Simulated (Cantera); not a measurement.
What does this Cantera script print?

```python
import numpy as np
import cantera as ct

gas_names = [...]  # 139 gases of nasa_gas.yaml made of C, H, N, O, Ti
cond_names = """
    C(gr) C6H6(L) C7H8(L) C8H18(L),n-octa H2O(s) H2O(L) Ti(a) Ti(b) Ti(L) TiC(s) TiC(L) TiN(s) TiN(L)
    TiO(a) TiO(b) TiO(L) TiO2(ru) TiO2(L) Ti2O3(a) Ti2O3(b) Ti2O3(L) Ti3O5(a) Ti3O5(b) Ti3O5(L) Ti4O7(s)
    Ti4O7(L)
""".split()


# ... load() reads the species with a 1 bar reference pressure and builds the phases ...
atoms = {
    'Ti(OiPr)4': {'Ti': 1, 'C': 12, 'H': 28, 'O': 4},
    'NH3': {'N': 1, 'H': 3},
    'N2': {'N': 2},
    'C3H8': {'C': 3, 'H': 8},
}
top_T = {'C(gr)': 4500}  # K; cautious upper limits of use, not melting points


# ... equilibrate(T, P, feed) seeds the gas with the atoms and calls Mixture.equilibrate('TP', solver="vcs", rtol=1e-11, max_steps=5000) ...
results = []
feed = {'Ti(OiPr)4': 1, 'NH3': 0.41, 'N2': 260, 'C3H8': 0.079}  # mol
P = 27  # Pa
for T in [1048, 1098, 1148, 1198, 1248, 1298, 1348, 1398, 1448, 1498, 1548, 1598, 1648]:
    mix = equilibrate(T, P, feed)
    results.append((T, P, feed, dict(zip(mix.species_names, mix.species_moles))))
    x = sorted(zip(gas.X, gas.species_names), reverse=True)
    print(f"T = {T:g} K  P = {P:g} Pa  gas = {mix.phase_moles(0):.4g} mol")
    print("   x: " + "  ".join(f"{s} {v:.3e}" for v, s in x if v > 0.0001))
    print("   condensed (mol): " + ("  ".join(f"{mix.phase(i).name} {mix.phase_moles(i):.4g}"
          for i in range(1, mix.n_phases) if mix.phase_moles(i) > 1e-12) or "none"))
```

Result:

```
T = 1048 K  P = 27 Pa  gas = 278.6 mol
   x: N2 9.321e-01  H2 5.358e-02  CO 1.436e-02
   condensed (mol): C(gr) 8.236  TiN(s) 1
T = 1098 K  P = 27 Pa  gas = 278.6 mol
   x: N2 9.321e-01  H2 5.358e-02  CO 1.436e-02
   condensed (mol): C(gr) 8.236  TiN(s) 1
T = 1148 K  P = 27 Pa  gas = 278.6 mol
   x: N2 9.321e-01  H2 5.358e-02  CO 1.436e-02
   condensed (mol): C(gr) 8.234  TiN(s) 1
T = 1198 K  P = 27 Pa  gas = 278.6 mol
   x: N2 9.320e-01  H2 5.358e-02  CO 1.436e-02
   condensed (mol): C(gr) 8.232  TiN(s) 1
T = 1248 K  P = 27 Pa  gas = 278.6 mol
   x: N2 9.320e-01  H2 5.357e-02  CO 1.436e-02
   condensed (mol): C(gr) 8.229  TiN(s) 1
T = 1298 K  P = 27 Pa  gas = 278.6 mol
   x: N2 9.320e-01  H2 5.356e-02  CO 1.436e-02
   condensed (mol): C(gr) 8.224  TiN(s) 1
T = 1348 K  P = 27 Pa  gas = 279.1 mol
   x: N2 9.321e-01  H2 5.344e-02  CO 1.433e-02
   condensed (mol): C(gr) 7.217  TiC(s) 1
T = 1398 K  P = 27 Pa  gas = 279.1 mol
   x: N2 9.321e-01  H2 5.340e-02  CO 1.433e-02  HCN 1.089e-04
   condensed (mol): C(gr) 7.206  TiC(s) 1
T = 1448 K  P = 27 Pa  gas = 279.2 mol
   x: N2 9.320e-01  H2 5.334e-02  CO 1.433e-02  HCN 1.612e-04  H 1.296e-04
   condensed (mol): C(gr) 7.191  TiC(s) 1
T = 1498 K  P = 27 Pa  gas = 279.2 mol
   x: N2 9.319e-01  H2 5.324e-02  CO 1.433e-02  H 2.413e-04  HCN 2.322e-04
   condensed (mol): C(gr) 7.171  TiC(s) 1
T = 1548 K  P = 27 Pa  gas = 279.2 mol
   x: N2 9.318e-01  H2 5.310e-02  CO 1.433e-02  H 4.318e-04  HCN 3.264e-04
   condensed (mol): C(gr) 7.144  TiC(s) 1
T = 1598 K  P = 27 Pa  gas = 279.2 mol
   x: N2 9.316e-01  H2 5.287e-02  CO 1.432e-02  H 7.448e-04  HCN 4.486e-04
   condensed (mol): C(gr) 7.108  TiC(s) 1
T = 1648 K  P = 27 Pa  gas = 279.3 mol
   x: N2 9.313e-01  H2 5.252e-02  CO 1.432e-02  H 1.242e-03  HCN 6.039e-04
   condensed (mol): C(gr) 7.063  TiC(s) 1
```

Equilibrium computed with Cantera from the NASA thermochemical tables; the gas is ideal and each condensed phase is pure. The feed counts by its element totals alone. TiN, TiC: taken at fixed stoichiometry. Condensed phases not in the tables: solid solutions among these carbides, nitrides and lower oxides.
